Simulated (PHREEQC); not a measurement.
**Buffer: an equilibrium model**

Consider water at 55 °C with 0.014 mol NaH2PO4, 0.0019 mol Na2CO3 and 0.00048 mol KCl per kg of water. Closed to the air; pH follows from the charge balance.

Computed with PHREEQC (ion-association model, phreeqc.dat).

Each row changes one thing in this solution. This is a speciation only: nothing precipitates in the calculation.

```json
[
 {"case": "as made", "pH": "6.33", "ionic strength (mol/kgw)": "0.0209", "H2PO4- (mol/kgw)": "0.0113", "HPO4-2 (mol/kgw)": "0.00268", "HCO3- (mol/kgw)": "0.00106", "CO2 (mol/kgw)": "0.000833"},
 {"case": "KCl replaced by KHF2 at the same molality", "pH": "6.25", "ionic strength (mol/kgw)": "0.0205", "H2PO4- (mol/kgw)": "0.0117", "HPO4-2 (mol/kgw)": "0.00230", "HCO3- (mol/kgw)": "…", "CO2 (mol/kgw)": "0.000920"},
 {"case": "temperature from 55 to 35 °C", "pH": "6.37", "ionic strength (mol/kgw)": "0.0209", "H2PO4- (mol/kgw)": "0.0113", "HPO4-2 (mol/kgw)": "0.00266", "HCO3- (mol/kgw)": "…", "CO2 (mol/kgw)": "0.000812"},
 {"case": "KCl from 0.00048 to 0.000528 mol/kgw", "pH": "6.33", "ionic strength (mol/kgw)": "0.0209", "H2PO4- (mol/kgw)": "0.0113", "HPO4-2 (mol/kgw)": "0.00268", "HCO3- (mol/kgw)": "0.00106", "CO2 (mol/kgw)": "0.000833"},
 {"case": "Na2CO3 from 0.0019 to 0.00171 mol/kgw", "pH": "6.28", "ionic strength (mol/kgw)": "0.0203", "H2PO4- (mol/kgw)": "0.0115", "HPO4-2 (mol/kgw)": "0.00246", "HCO3- (mol/kgw)": "0.000910", "CO2 (mol/kgw)": "0.000793"},
 {"case": "NaH2PO4 from 0.014 to 0.0014 mol/kgw", "pH": "9.29", "ionic strength (mol/kgw)": "0.00726", "H2PO4- (mol/kgw)": "…", "HPO4-2 (mol/kgw)": "0.00138", "HCO3- (mol/kgw)": "0.00155", "CO2 (mol/kgw)": "1.40e-6"},
 {"case": "Na2CO3 from 0.0019 to 0.00095 mol/kgw", "pH": "…", "ionic strength (mol/kgw)": "0.0179", "H2PO4- (mol/kgw)": "0.0125", "HPO4-2 (mol/kgw)": "0.00150", "HCO3- (mol/kgw)": "0.000375", "CO2 (mol/kgw)": "0.000573"}
]
```

Question: Fill in the missing entries.

Answer: 
- KCl replaced by KHF2 at the same molality, HCO3- (mol/kgw): 0.000973
- temperature from 55 to 35 °C, HCO3- (mol/kgw): 0.00108
- NaH2PO4 from 0.014 to 0.0014 mol/kgw, H2PO4- (mol/kgw): 7.41e-6
- Na2CO3 from 0.0019 to 0.00095 mol/kgw, pH: 6.04

At this temperature some constants are extrapolated from 25 °C, and those without enthalpy data are left unchanged.
